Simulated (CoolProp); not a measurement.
A simple Rankine cycle with diethyl ether: condensing at 305.15 K, boiler at 1.27 MPa, turbine inlet 547 K, turbine efficiency 0.65, pump efficiency 0.7, no recuperator. Each further row changes one setting.

Values from CoolProp's reference Helmholtz-energy equation of state, Thol 2014.

```
case                             thermal efficiency (%)  net work (kJ/kg)  heat in (kJ/kg)  turbine exit temperature (K)  volume ratio over the turbine
-------------------------------  ----------------------  ----------------  ---------------  ----------------------------  -----------------------------
as stated                                             …                 …              838                         499.7                           13.3
condensing temperature 297.15 K                    12.0               102              857                             …                           17.8
boiler pressure 0.889 MPa                           9.7              81.6              844                         506.9                           9.26
turbine efficiency 0.55                             9.3              77.7              838                         506.1                              …
```

Q: Some entries are withheld; supply them.

A: 
- as stated, thermal efficiency (%): 11.0
- as stated, net work (kJ/kg): 92.2
- condensing temperature 297.15 K, turbine exit temperature (K): 494.9
- turbine efficiency 0.55, volume ratio over the turbine: 13.5
